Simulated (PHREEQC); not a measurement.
Part of a PHREEQC output (ion-association model, wateq4f.dat) (species under 1e-09 mol/kgw left out):

```
Initial solution 1.

-----------------------------Solution composition------------------------------

	Elements           Molality       Moles

	F                 7.721e-02   7.721e-02
	K                 2.900e-02   2.900e-02
	N(-3)             7.000e-05   7.000e-05
	P                 3.900e-05   3.900e-05
	Si                3.500e-05   3.500e-05

----------------------------Description of solution----------------------------

                                       pH  =   2.964      Charge balance
                                       pe  =   4.000
                        Activity of water  =   0.998
                 Ionic strength (mol/kgw)  =   3.035e-02
                       Mass of water (kg)  =   1.000e+00
                 Total alkalinity (eq/kg)  =  -4.818e-02
                       Temperature (°C)  =  25.00
                  Electrical balance (eq)  =   3.429e-18
 Percent error, 100*(Cat-|An|)/(Cat+|An|)  =   0.00
                               Iterations  =  14
                                  Total H  = 1.110608e+02
                                  Total O  = 5.550637e+01

----------------------------Distribution of species----------------------------

                                               Log       Log       Log    mole V
   Species          Molality    Activity  Molality  Activity     Gamma  cm³/mol

   H+              1.245e-03   1.088e-03    -2.905    -2.964    -0.059      0.00
   H2O             5.551e+01   9.983e-01     1.744    -0.001     0.000     18.07
F             7.721e-02
   HF              3.620e-02   3.646e-02    -1.441    -1.438     0.003     (0)
   F-              2.650e-02   2.235e-02    -1.577    -1.651    -0.074     (0)
   HF2-            3.707e-03   3.126e-03    -2.431    -2.505    -0.074     (0)
   H2F2            3.440e-03   3.464e-03    -2.464    -2.460     0.003     (0)
   SiF6-2          3.500e-05   1.852e-05    -4.456    -4.732    -0.276     (0)
K             2.900e-02
   K+              2.900e-02   2.448e-02    -1.538    -1.611    -0.074     (0)
N(-3)         7.000e-05
   NH4+            7.000e-05   5.944e-05    -4.155    -4.226    -0.071     (0)
P             3.900e-05
   H2PO4-          3.433e-05   2.936e-05    -4.464    -4.532    -0.068     (0)
   H3PO4           4.669e-06   4.702e-06    -5.331    -5.328     0.003     (0)
   HPO4-2          3.167e-09   1.676e-09    -8.499    -8.776    -0.276     (0)
Si            3.500e-05
   SiF6-2          3.500e-05   1.852e-05    -4.456    -4.732    -0.276     (0)

------------------------------Saturation indices-------------------------------

  Phase               SI** log IAP   log K(298 K,   1 atm)

  Chalcedony       -9.60    -13.16   -3.55  SiO2
  Cristobalite     -9.57    -13.16   -3.59  SiO2
  H2(g)           -13.93    -17.08   -3.15  H2
  H2O(g)           -1.51     -0.00    1.51  H2O
  NH3(g)          -12.28    -10.51    1.77  NH3
  O2(g)           -55.34    -58.23   -2.89  O2
  Quartz           -9.17    -13.16   -3.98  SiO2
  Silicagel       -10.14    -13.16   -3.02  SiO2
  SiO2(a)         -10.44    -13.16   -2.71  SiO2

**For a gas, SI = log10(fugacity). Fugacity = pressure * phi / 1 atm.
  For ideal gases, phi = 1.
```

### Question
What share of the F does its main species hold, and what mean charge does dissolved F carry?

### Answer
HF holds 47 % of the F; over all its species the charge per F is -0.39.

No solid was allowed to form. wateq4f.dat counts part of the HF as a dimer, H2F2, which phreeqc.dat doesn't know; its constant is uncertain. H3PO4, which wateq4f.dat lacks, is added to it with the constant of phreeqc.dat. SiF6-2 is the database's only silicon fluoride. Rows of some solids may be left out of the saturation table. The pe isn't typed and stays at its default of 4, so the indices of metals, sulfur and redox gases mean little.
